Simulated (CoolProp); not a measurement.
A single-stage vapour-compression cycle with the fluid: evaporating at 287.15 K (dew point), condensing at 347.15 K (bubble point), superheat 10 K, subcooling 2 K, compressor efficiency 0.75, no pressure losses. The same conditions are run with several fluids, on thermodynamics alone (safety and materials aside).

The numbers come from the reference Helmholtz-energy equation of state of each fluid (R1234ze(E): Thol 2016; fluoroethane (R161): Wu 2012; R1233zd(E): Akasaka 2022; R142b: Lemmon 2006; R1336mzz(Z): McLinden 2020; R407C: Lemmon 2003) in CoolProp. Blends and air are pseudo-pure fits.

Task: Rank R1234ze(E), fluoroethane (R161), R1233zd(E), R142b, R1336mzz(Z), R407C by cooling COP, highest first.

Result: R1233zd(E) (2.78), R142b (2.68), R1336mzz(Z) (2.65), fluoroethane (R161) (2.47), R1234ze(E) (2.37), R407C (1.94)

```csv
fluid,pressure ratio,discharge temperature (K),refrigerating effect (kJ/kg),volumetric capacity (kJ/m³)
R1234ze(E),5.00,361.7,99.2,1770
fluoroethane (R161),4.30,386.5,230,3420
R1233zd(E),6.56,363.4,133,627
R142b,5.10,368.9,139,1430
R1336mzz(Z),7.81,350.7,109,348
R407C,5.06,386.0,107,3150
```
